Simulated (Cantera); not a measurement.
An isothermal, constant-pressure homogeneous reactor starts with C₂H₄ : O₂ : N₂ = 0.024 : 0.0074 : 1 (molar parts), at 1475 K and 2400 Torr. Integrator tolerance rtol = 1e-08.

Detailed kinetics in Cantera: GRI-Mech 3.0 (53 species, 325 reactions). GRI-Mech 3.0 was tuned for natural gas; its chemistry of ethylene as a main component is partial and can be far from experiment. GRI-Mech 3.0 stops at C3 and has no aromatics, soot or wall deposition, so with more carbon than oxygen in the feed, carbon stays in small species such as C2H2 where larger ones or solid carbon would form.

```tsv
quantity	before	after
x(C₂H₄) at 5.00 s	0.000408 (gas-phase equilibrium 9.13e-5)	0.0149 (gas-phase equilibrium 0.00195)
x(O₂) at 5.00 s	<1e-12 (gas-phase equilibrium <1e-12)	<1e-12 (gas-phase equilibrium <1e-12)
x(H₂) at 5.00 s	0.0222 (gas-phase equilibrium 0.0281)	0.00459 (gas-phase equilibrium 0.00317)
x(NO) at 5.00 s	9.86e-11 (gas-phase equilibrium <1e-12)	<1e-12 (gas-phase equilibrium <1e-12)
x(CO₂) at 5.00 s	0.000488 (gas-phase equilibrium 4.19e-9)	0.000165 (gas-phase equilibrium 1.49e-8)
x(C₂H₆) at 5.00 s	5.17e-7 (gas-phase equilibrium 8.61e-8)	0.000277 (gas-phase equilibrium 2.34e-5)
```

### Question
What was changed between the two runs?
A) temperature 1475 to 950 K
B) temperature 1475 to 1050 K
C) temperature 1475 to 1350 K
D) pressure from 2400 Torr to 8250 Torr

### Answer
B, temperature 1475 to 1050 K
